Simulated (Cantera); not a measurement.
Source: NASA polynomial tables (part measured, part estimated), evaluated in Cantera. Values are per mole of reaction as written; species without (g) are pure solids or liquids, kept so even where they would boil at 1 bar.

Between 723 and 1173 K, where is each reaction favourable under standard conditions?
- 3 H2(g) + 6 Na + 2 O3(g) = 6 NaOH


- 3 H2(g) + 6 Na + 2 O3(g) = 6 NaOH: ΔG° is -2281 kJ at 723 K and -2015 kJ at 1173 K; it stays negative (K > 1). ΔH° is -2675 kJ and ΔS° -563 J/K at 1173 K.
